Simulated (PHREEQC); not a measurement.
0.8 mol of Quartz (SiO2) reacts with 1 kg of water at 25 °C by the database's rate law, with 1 m² per mol, salt factor 1. O2 is buffered at 0.21 atm. No CO2 enters from the air. No other solid was allowed to form.

Model: ion-association model, phreeqc.dat, run in PHREEQC.

Predict SI of Quartz at time (s) = 62500, 250000, 312500, 500000.


```json
[
 {"time (s)": "62500", "SI of Quartz": "-5.01"},
 {"time (s)": "250000", "SI of Quartz": "-4.41"},
 {"time (s)": "312500", "SI of Quartz": "-4.31"},
 {"time (s)": "500000", "SI of Quartz": "-4.11"}
]
```

Species that the database lacks are ignored.
